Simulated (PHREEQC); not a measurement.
Dissolve 1.8 mmol/kgw H2SO4, 6.7 mmol/kgw ZnSO4 and 1 mmol/kgw NiSO4 at 85 °C. Closed to the air; pH follows from the charge balance.

Computed with PHREEQC (ion-association model, wateq4f.dat).

Q: Give the saturation index SI = log(IAP/K) of Zincite(c) (ZnO), Morenosite (NiSO4:7H2O), Goslarite (ZnSO4:7H2O), before anything precipitates. Which could form?

A: Zincite(c) -5.37; Morenosite -4.02; Goslarite -3.64. All of them are undersaturated. (pH 2.85.)

Away from 25 °C the constants follow the database's enthalpies or fits; those with neither stay at their 25 °C values.
